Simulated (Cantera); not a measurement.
Standard-state values (1 bar) from the NASA 1993 polynomials, evaluated with Cantera. Values are per mole of reaction as written; species without (g) are pure solids or liquids, kept so even where they would boil at 1 bar.

H2O2(g) + Ca(g) ⇌ Ca(OH)2, with ΔH° = -1027.5 kJ and ΔS° = -305.8 J/K at 300 K.

**Question.** How far is the shortcut ΔG° ≈ ΔH°(300 K) − T·ΔS°(300 K) from the full temperature-dependent value at 423, 498, 573, 648, 723, 798, 873 K?

**Answer.** 
```
T (K)  shortcut (kJ)  full (kJ)  difference (kJ)  difference in log10 K
-----  -------------  ---------  ---------------  ---------------------
423           -898.2     -898.8              0.6                  -0.08
498           -875.2     -876.8              1.6                  -0.16
573           -852.3     -855.2              2.9                  -0.26
648           -829.4     -833.9              4.5                  -0.36
723           -806.4     -812.9              6.5                  -0.47
798           -783.5     -792.1              8.7                  -0.57
873           -760.6     -771.6             11.1                  -0.66
```
The shortcut ignores the heat-capacity change of the reaction.
